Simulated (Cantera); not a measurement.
Input: 1 mol CHF3, a varied amount of Si, held at 65.3 Torr.

Method: chemical equilibrium by Gibbs-energy minimisation in Cantera with the NASA 1993 tables (ideal gas, pure condensed phases). Candidate condensed phases: C, C6H6, C7H8, C8H18, Si, SiC; 113 gas species. The tables' values for SiF2, SiF3 are old estimates. The numbers say what is thermodynamically allowed, not how fast it happens.

Task: What condenses at these points (T in °C, n(Si) in mol): (2750, 1); (2550, 1.3); (2950, 1.5); (2350, 1.5); (3150, 1.3); (2250, 1)?

Result: 
| T (°C) | n(Si) in mol | condensed phases | Si condensed (%) |
|---|---|---|---|
| 2750 | 1 | C | 0.0 |
| 2550 | 1.3 | C | 0.0 |
| 2950 | 1.5 | C | 0.0 |
| 2350 | 1.5 | C + SiC | 2.8 |
| 3150 | 1.3 | gas only | 0.0 |
| 2250 | 1 | C | 0.0 |
